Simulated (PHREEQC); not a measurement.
Make-up at 20 °C: 0.02 mol/kgw HF, 0.00042 mol/kgw NH4F, 0.00061 mol/kgw (NH4)2SiF6 and 0.0019 mol/kgw H2SO4. It is in equilibrium with CO2 at log p = 0 (atm). Otherwise closed; pH follows from the charge balance.

The numbers come from PHREEQC with the ion-association model, phreeqc.dat.

**Question.** Give the saturation index SI = log(IAP/K) of Chalcedony (SiO2), Quartz (SiO2), before anything precipitates. Which could form?

**Answer.** Chalcedony -5.34; Quartz -4.90. All of them are undersaturated. (pH 2.28.)

SiF6-2 is the database's only silicon fluoride.
